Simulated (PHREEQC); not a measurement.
30 mol of Barite (BaSO4) is brought to equilibrium with 1 kg of water, at 40 °C and several pressures. No CO2 enters from the air. Solids allowed: Barite. Others were left out.

Base run: PHREEQC, Pitzer model, pitzer.dat. Each further column changes one thing. The table gives dissolved Ba (mol/kgw).

```
P (atm)     base  temperature from 40 to 75 °C  temperature from 40 to 10 °C
-------  -------  ----------------------------  ----------------------------
1        1.44e-5                       1.82e-5                       1.03e-5
50       1.51e-5                       1.90e-5                       1.09e-5
100      1.58e-5                       1.98e-5                       1.15e-5
200      1.73e-5                       2.15e-5                       1.28e-5
300      1.89e-5                       2.34e-5                       1.40e-5
400      2.04e-5                       2.53e-5                       1.51e-5
500      2.21e-5                       2.74e-5                       1.63e-5
600      2.37e-5                       2.96e-5                       1.73e-5
800      2.72e-5                       3.43e-5                       1.91e-5
1000     3.08e-5                       3.96e-5                       2.06e-5
```

Away from 25 °C the constants follow the database's enthalpies or fits; those with neither stay at their 25 °C values.
